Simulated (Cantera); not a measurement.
An adiabatic, constant-volume homogeneous reactor starts with C2H4 : O2 : N2 = 1 : 3.1 : 46 (molar parts), equivalence ratio 0.97, at 1600 K and 1.01 bar.

Cantera simulation using GRI-Mech 3.0 (53 species, 325 reactions); the numbers are that mechanism's predictions, not measurements. GRI-Mech 3.0 was tuned for natural gas; its chemistry of ethylene as a main component is partial and can be far from experiment.

x: mole fraction; the columns are a selection and need not sum to one.

| t (s) | T (K) | P (bar) | x C2H4 | x O2 | x H2O | x CO | x NO |
|---|---|---|---|---|---|---|---|
| 2.00e-6 | 1600 | 1.01 | 0.0200 | 0.0619 | 8.85e-10 | 3.62e-9 | <1e-12 |
| 5.52e-6 | 1600 | 1.01 | 0.0200 | 0.0619 | 1.74e-8 | 4.27e-8 | <1e-12 |
| 1.53e-5 | 1600 | 1.01 | 0.0199 | 0.0619 | 7.06e-7 | 1.42e-6 | <1e-12 |
| 4.21e-5 | 1639 | 1.04 | 0.0132 | 0.0554 | 0.00319 | 0.00435 | 4.03e-8 |
| 0.000116 | 2067 | 1.34 | <1e-12 | 0.0131 | 0.0259 | 0.0209 | 3.81e-5 |
| 0.000321 | 2186 | 1.41 | <1e-12 | 0.0111 | 0.0297 | 0.0176 | 9.85e-5 |
| 0.000887 | 2303 | 1.48 | <1e-12 | 0.00859 | 0.0336 | 0.0132 | 0.000235 |
| 0.00245 | 2376 | 1.52 | <1e-12 | ___ | 0.0360 | ___ | ___ |
| 0.00676 | 2399 | 1.53 | <1e-12 | 0.00538 | 0.0368 | 0.00767 | 0.000954 |
| 0.0187 | 2397 | 1.53 | <1e-12 | 0.00500 | 0.0368 | 0.00767 | ___ |
| 0.0516 | 2394 | 1.52 | <1e-12 | 0.00464 | 0.0368 | 0.00779 | 0.00270 |
| 0.142 | 2392 | 1.52 | <1e-12 | 0.00453 | 0.0368 | 0.00783 | 0.00299 |
| 0.393 | 2392 | 1.52 | <1e-12 | 0.00453 | 0.0368 | 0.00783 | 0.00299 |
| 1.09 | 2392 | 1.52 | <1e-12 | 0.00453 | 0.0368 | 0.00783 | 0.00299 |
| 3.00 | 2392 | 1.52 | <1e-12 | 0.00453 | 0.0368 | 0.00783 | 0.00299 |

Some entries are withheld; supply them.


- 0.00245, x O2: 0.00636
- 0.00245, x CO: 0.00916
- 0.00245, x NO: 0.000498
- 0.0187, x NO: 0.00178
